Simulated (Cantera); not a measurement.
Cantera run:

```python
import numpy as np
import cantera as ct

gas_names = """
    Electron C C+ C- CF CF+ CF2 CF2+ CF3 CF3+ CF4 CH CH+ CHF3 CH2 CH2F2 CH3 CH3F CH4 C2 C2+ C2- C2F2
    C2F4 C2H C2HF C2H2,acetylene C2H2,vinylidene C2H3,vinyl C2H4 C2H5 C2H6 C3 C3H3,propargyl C3H4,allene
    C3H4,propyne C3H4,cyclo- C3H5,allyl C3H6,propylene C3H6,cyclo- C3H7,n-propyl C3H7,i-propyl C3H8 C4
    C4H2 C4H4,1,3-cyclo- C4H6,butadiene C4H6,2-butyne C4H6,cyclo- C4H8,1-butene C4H8,cis2-buten
    C4H8,tr2-butene C4H8,isobutene C4H8,cyclo- C4H9,n-butyl C4H9,i-butyl C4H9,s-butyl C4H9,t-butyl
    C4H10,isobutane C4H10,n-butane C5 C5H6,1,3cyclo- C5H8,cyclo- C5H10,1-pentene C5H10,cyclo-
    C5H11,pentyl C5H11,t-pentyl C5H12,n-pentane C5H12,i-pentane CH3C(CH3)2CH3 C6H2 C6H5,phenyl C6H6
    C6H10,cyclo- C6H12,1-hexene C6H12,cyclo- C6H13,n-hexyl C7H7,benzyl C7H8 C7H14,1-heptene
    C7H15,n-heptyl C7H16,n-heptane C8H8,styrene C8H10,ethylbenz C8H16,1-octene C8H17,n-octyl
    C8H18,isooctane C8H18,n-octane C9H19,n-nonyl C10H8,naphthale C10H21,n-decyl C12H9,o-bipheny
    C12H10,bipheny F F+ F- F2 H H+ H- HF H2 H2+ H2- H2F2 H3F3 H4F4 H5F5 H6F6 H7F7
""".split()
cond_names = """
    C(gr) C6H6(L) C7H8(L) C8H18(L),n-octa
""".split()


def load(file, names, dense=False):
    # The tables refer to 1 bar. Condensed volumes are neglected.
    table = {s.name: s for s in ct.Species.list_from_file(file)}
    out = []
    for n in names:
        d = dict(table[n].input_data)
        d["thermo"] = dict(d["thermo"], **{"reference-pressure": 1e5})
        if dense:
            d["equation-of-state"] = {"model": "constant-volume", "density": "1e6 g/cm^3"}
        out.append(ct.Species.from_dict(d))
    return out


gas = ct.Solution(thermo="ideal-gas", species=load("nasa_gas.yaml", gas_names))
cond = {s.name: ct.Solution(thermo="fixed-stoichiometry", species=[s], name=s.name)
        for s in load("nasa_condensed.yaml", cond_names, dense=True)}
atoms = {
    'CF4': {'C': 1, 'F': 4},
    'F2': {'F': 2},
    'H2': {'H': 2},
}
top_T = {'C(gr)': 4500}  # K; cautious upper limits of use, not melting points


def equilibrate(T, P, feed):
    n = {}
    for name, mol in feed.items():
        for a, k in atoms[name].items():
            n[a] = n.get(a, 0.0) + k * mol
    gas.TPX = T, P, n
    mass = sum(n.values()) * gas.mean_molecular_weight
    gas.equilibrate("TP")
    valid = [c for c in cond.values() if c.min_temp <= T <= top_T.get(c.name, c.max_temp)]
    mix = ct.Mixture([(gas, mass / gas.mean_molecular_weight)] + [(c, 0.0) for c in valid])
    mix.T, mix.P = T, P
    mix.equilibrate("TP", solver="vcs", rtol=1e-11, max_steps=5000)
    return mix


results = []
feed = {'CF4': 1, 'F2': 2.4, 'H2': 1.4}  # mol
P = 480  # Pa
for T in [3000, 3250, 3500, 3750, 4000, 4250, 4500, 4750, 5000]:
    mix = equilibrate(T, P, feed)
    results.append((T, P, feed, dict(zip(mix.species_names, mix.species_moles))))
    x = sorted(zip(gas.X, gas.species_names), reverse=True)
    print(f"T = {T:g} K  P = {P:g} Pa  gas = {mix.phase_moles(0):.4g} mol")
    print("   x: " + "  ".join(f"{s} {v:.3e}" for v, s in x if v > 0.0001))
    print("   condensed (mol): " + ("  ".join(f"{mix.phase(i).name} {mix.phase_moles(i):.4g}"
          for i in range(1, mix.n_phases) if mix.phase_moles(i) > 1e-12) or "none"))
```

Result:

```
T = 3000 K  P = 480 Pa  gas = 9.102 mol
   x: F 6.167e-01  HF 2.922e-01  CF 4.421e-02  C3 1.546e-02  H 1.524e-02  CF2 6.839e-03  C 6.543e-03  C2 2.535e-03  C5 1.087e-04
   condensed (mol): none
T = 3250 K  P = 480 Pa  gas = 9.864 mol
   x: F 6.444e-01  HF 2.157e-01  H 6.761e-02  CF 3.012e-02  C 2.378e-02  C3 1.195e-02  C2 5.080e-03  CF2 9.677e-04  H2 2.129e-04  C2H 1.235e-04
   condensed (mol): none
T = 3500 K  P = 480 Pa  gas = 11.14 mol
   x: F 6.718e-01  H 1.486e-01  HF 1.020e-01  C 5.255e-02  CF 1.587e-02  C2 4.919e-03  C3 3.729e-03  H2 3.041e-04  CF2 1.330e-04
   condensed (mol): none
T = 3750 K  P = 480 Pa  gas = 12.06 mol
   x: F 6.883e-01  H 1.966e-01  C 7.103e-02  HF 3.510e-02  CF 6.102e-03  C2 2.210e-03  C3 4.259e-04  H2 1.847e-04
   condensed (mol): none
T = 4000 K  P = 480 Pa  gas = 12.42 mol
   x: F 6.949e-01  H 2.137e-01  C 7.672e-02  HF 1.158e-02  CF 2.164e-03  C2 7.547e-04
   condensed (mol): none
T = 4250 K  P = 480 Pa  gas = 12.53 mol
   x: F 6.971e-01  H 2.192e-01  C 7.838e-02  HF 4.121e-03  CF 8.215e-04  C2 2.663e-04
   condensed (mol): none
T = 4500 K  P = 480 Pa  gas = 12.57 mol
   x: F 6.979e-01  H 2.210e-01  C 7.892e-02  HF 1.616e-03  CF 3.419e-04  C2 1.029e-04
   condensed (mol): none
T = 4750 K  P = 480 Pa  gas = 12.59 mol
   x: F 6.981e-01  H 2.217e-01  C 7.907e-02  HF 6.949e-04  CF 1.550e-04  Electron 1.177e-04  C+ 1.057e-04
   condensed (mol): none
T = 5000 K  P = 480 Pa  gas = 12.6 mol
   x: F 6.981e-01  H 2.219e-01  C 7.902e-02  HF 3.241e-04  Electron 2.419e-04  C+ 2.304e-04
   condensed (mol): none
```

Equilibrium computed with Cantera from the NASA thermochemical tables; the gas is ideal and each condensed phase is pure.
